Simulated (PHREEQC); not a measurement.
PHREEQC input (ion-association model, wateq4f.dat):

```
SOLUTION 1
  temp 32
  units mmol/kgw
  pH 7 charge
  F 3.2
  K 1.6
  S(6) 0.05
END
```

Output (species under 1e-12 mol/kgw left out):

```
Initial solution 1.

-----------------------------Solution composition------------------------------

	Elements           Molality       Moles

	F                 3.200e-03   3.200e-03
	K                 1.600e-03   1.600e-03
	S(6)              5.000e-05   5.000e-05

----------------------------Description of solution----------------------------

                                       pH  =   3.392      Charge balance
                                       pe  =   4.000
                        Activity of water  =   1.000
                 Ionic strength (mol/kgw)  =   2.072e-03
                       Mass of water (kg)  =   1.000e+00
                 Total alkalinity (eq/kg)  =  -1.700e-03
                       Temperature (°C)  =  32.00
                  Electrical balance (eq)  =   5.150e-13
 Percent error, 100*(Cat-|An|)/(Cat+|An|)  =   0.00
                               Iterations  =   7
                                  Total H  = 1.110141e+02
                                  Total O  = 5.550642e+01

----------------------------Distribution of species----------------------------

                                               Log       Log       Log    mole V
   Species          Molality    Activity  Molality  Activity     Gamma  cm³/mol

   H+              4.250e-04   4.052e-04    -3.372    -3.392    -0.021      0.00
   OH-             4.334e-11   4.116e-11   -10.363   -10.385    -0.022     (0)
   H2O             5.551e+01   9.999e-01     1.744    -0.000     0.000     18.11
F             3.200e-03
   F-              1.917e-03   1.821e-03    -2.717    -2.740    -0.022     (0)
   HF              1.257e-03   1.258e-03    -2.901    -2.900     0.000     (0)
   HF2-            9.709e-06   9.223e-06    -5.013    -5.035    -0.022     (0)
   H2F2            3.190e-06   3.192e-06    -5.496    -5.496     0.000     (0)
K             1.600e-03
   K+              1.600e-03   1.519e-03    -2.796    -2.818    -0.022     (0)
   KSO4-           4.923e-07   4.683e-07    -6.308    -6.330    -0.022     (0)
S(6)          5.000e-05
   SO4-2           4.762e-05   3.893e-05    -4.322    -4.410    -0.088     (0)
   HSO4-           1.888e-06   1.794e-06    -5.724    -5.746    -0.022     (0)
   KSO4-           4.923e-07   4.683e-07    -6.308    -6.330    -0.022     (0)

------------------------------Saturation indices-------------------------------

  Phase               SI** log IAP   log K(305 K,   1 atm)

  H2(g)           -14.78    -17.96   -3.18  H2
  H2O(g)           -1.33     -0.00    1.33  H2O
  O2(g)           -51.31    -54.24   -2.94  O2

**For a gas, SI = log10(fugacity). Fugacity = pressure * phi / 1 atm.
  For ideal gases, phi = 1.
```

This is a speciation only: nothing precipitates in the calculation. Rows of some solids may be left out of the saturation table. The pe isn't typed and stays at its default of 4, so the indices of metals, sulfur and redox gases mean little. Solids whose constants lack an enthalpy keep their 25 °C log K in the table.
